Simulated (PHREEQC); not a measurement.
Part of a PHREEQC output (ion-association model, wateq4f.dat) (species under 1e-09 mol/kgw left out):

```
Initial solution 1.

-----------------------------Solution composition------------------------------

	Elements           Molality       Moles

	As(5)             8.400e-05   8.400e-05
	K                 6.600e-01   6.600e-01
	P                 4.400e-01   4.400e-01

----------------------------Description of solution----------------------------

                                       pH  =   6.578      Charge balance
                                       pe  =   4.000
                        Activity of water  =   0.982
                 Ionic strength (mol/kgw)  =   8.049e-01
                       Mass of water (kg)  =   1.000e+00
                 Total alkalinity (eq/kg)  =   2.199e-01
                       Temperature (°C)  =  20.00
                  Electrical balance (eq)  =  -5.181e-16
 Percent error, 100*(Cat-|An|)/(Cat+|An|)  =  -0.00
                               Iterations  =   9
                                  Total H  = 1.116727e+02
                                  Total O  = 5.726655e+01

----------------------------Distribution of species----------------------------

                                               Log       Log       Log    mole V
   Species          Molality    Activity  Molality  Activity     Gamma  cm³/mol

   H+              3.517e-07   2.641e-07    -6.454    -6.578    -0.124      0.00
   OH-             4.225e-08   2.524e-08    -7.374    -7.598    -0.224     (0)
   H2O             5.551e+01   9.819e-01     1.744    -0.008     0.000     18.05
As(5)         8.400e-05
   H2AsO4-         5.333e-05   4.073e-05    -4.273    -4.390    -0.117     (0)
   HAsO4-2         3.067e-05   1.044e-05    -4.513    -4.981    -0.468     (0)
   H3AsO4          1.698e-09   2.044e-09    -8.770    -8.689     0.080     (0)
K             6.600e-01
   K+              6.225e-01   3.825e-01    -0.206    -0.417    -0.212     (0)
   KHPO4-          3.751e-02   2.505e-02    -1.426    -1.601    -0.175     (0)
P             4.400e-01
   H2PO4-          2.201e-01   1.470e-01    -0.657    -0.833    -0.175     (0)
   HPO4-2          1.824e-01   3.359e-02    -0.739    -1.474    -0.735     (0)
   KHPO4-          3.751e-02   2.505e-02    -1.426    -1.601    -0.175     (0)
   H3PO4           4.469e-06   5.379e-06    -5.350    -5.269     0.080     (0)
   PO4-3           2.331e-06   5.180e-08    -5.632    -7.286    -1.653     (0)

------------------------------Saturation indices-------------------------------

  Phase               SI** log IAP   log K(293 K,   1 atm)

  As2O5(cr)       -25.68    -17.36    8.32  As2O5
  H2(g)           -21.16    -24.28   -3.13  H2
  H2O(g)           -1.65     -0.01    1.64  H2O
  O2(g)           -42.61    -45.47   -2.85  O2

**For a gas, SI = log10(fugacity). Fugacity = pressure * phi / 1 atm.
  For ideal gases, phi = 1.
```

Problem. What share of the As does its main species hold, and what mean charge does dissolved As carry?

Solution. H2AsO4- holds 63 % of the As; over all its species the charge per As is -1.37.

This is a speciation only: nothing precipitates in the calculation. Ionic strength above about 0.7 mol/kgw puts this run outside the model's range. H3PO4, which wateq4f.dat lacks, is added to it with the constant of phreeqc.dat. Rows of some solids may be left out of the saturation table. The pe isn't typed and stays at its default of 4, so the indices of metals, sulfur and redox gases mean little.
